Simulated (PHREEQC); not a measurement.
PHREEQC input (ion-association model, phreeqc.dat):

```
SOLUTION 1
  temp 55
  units mol/kgw
  pH 7 charge
END
SELECTED_OUTPUT 1
  -reset false
  -pH true
  -pe true
  -ionic_strength true
  -water true
  -totals S Si Zn S(-2) S(6)
  -molalities H+ H4SiO4 SO4-2 Zn+2 OH- O2 HSO4- S-2 HS- H2S
    H3SiO4- H2SiO4-2 ZnOH+ Zn(OH)2 Zn(OH)3- Zn(OH)4-2 Zn(HS)2 Zn(HS)3- ZnSO4 Zn(SO4)2-2
  -equilibrium_phases Chalcedony
  -saturation_indices SiO2(a) Zn(OH)2(e)
PRINT
  -reset false
USE solution 1
REACTION 1
  ZnSO4 1
  0 0.00208 0.00417 0.00625 0.00833 0.0104 0.0125 0.0146 0.0167 0.0187 0.0208 0.0229 0.025 moles
EQUILIBRIUM_PHASES 1
  Chalcedony 0 0.2
  O2(g) -0.68 10
END
```

Selected output (columns that matter, 13 of 13 rows; ZnSO4 added (mol) added in front):

```
ZnSO4 added (mol)	pH	mu	S	Si	Zn	m_H+	m_H4SiO4	m_SO4-2	m_Zn+2	m_OH-	m_ZnSO4	m_Zn(SO4)2-2	Chalcedony	si_Zn(OH)2(e)
0	6.2784	5.2727e-07	0	0.00058261	0	5.2727e-07	0.00058222	0	0	1.3907e-07	0	0	0.19942	-1000
0.00208	5.5347	0.0067156	0.00208	0.00058132	0.00208	3.1682e-06	0.00058124	0.0016751	0.0016764	2.7515e-08	0.00039543	4.4045e-06	0.19942	-3.362
0.00417	5.4526	0.012317	0.0041701	0.00058049	0.0041701	3.9114e-06	0.00058043	0.0030579	0.0030759	2.3449e-08	0.001067	2.1813e-05	0.19942	-3.3092
0.00625	5.4112	0.017431	0.0062501	0.00057974	0.0062501	4.3643e-06	0.00057968	0.0043051	0.0043539	2.1745e-08	0.0018366	5.3067e-05	0.19942	-3.2727
0.00833	5.3844	0.022271	0.0083302	0.00057903	0.0083302	4.6913e-06	0.00057897	0.0054703	0.0055637	2.0768e-08	0.002661	9.7996e-05	0.19942	-3.2443
0.0104	5.3651	0.026903	0.0104	0.00057834	0.0104	4.9465e-06	0.00057829	0.0065703	0.0067213	2.0127e-08	0.0035147	0.00015585	0.19942	-3.2209
0.0125	5.3499	0.031463	0.0125	0.00057767	0.0125	5.1595e-06	0.00057762	0.0076385	0.0078609	1.9661e-08	0.0044028	0.00022743	0.19942	-3.2008
0.0146	5.3376	0.035914	0.0146	0.00057702	0.0146	5.3407e-06	0.00057697	0.0086672	0.0089734	1.931e-08	0.0053054	0.00031149	0.19942	-3.1832
0.0167	5.3274	0.04028	0.0167	0.00057638	0.0167	5.4987e-06	0.00057633	0.0096624	0.010065	1.9033e-08	0.0062177	0.00040752	0.19942	-3.1677
0.0187	5.319	0.044371	0.0187	0.00057578	0.0187	5.6327e-06	0.00057573	0.010583	0.011087	1.8818e-08	0.0070922	0.00050968	0.19942	-3.1544
0.0208	5.3113	0.04861	0.0208	0.00057516	0.0208	5.7598e-06	0.0005751	0.011525	0.012147	1.863e-08	0.0080141	0.00062773	0.19942	-3.1418
0.0229	5.3044	0.052799	0.0229	0.00057454	0.0229	5.8756e-06	0.00057449	0.012443	0.013194	1.8471e-08	0.0089378	0.00075641	0.19943	-3.1303
0.025	5.2982	0.056946	0.025001	0.00057394	0.025001	5.9822e-06	0.00057388	0.013341	0.01423	1.8334e-08	0.0098619	0.00089529	0.19943	-3.1197
```

Constants without temperature data keep their 25 °C values here.
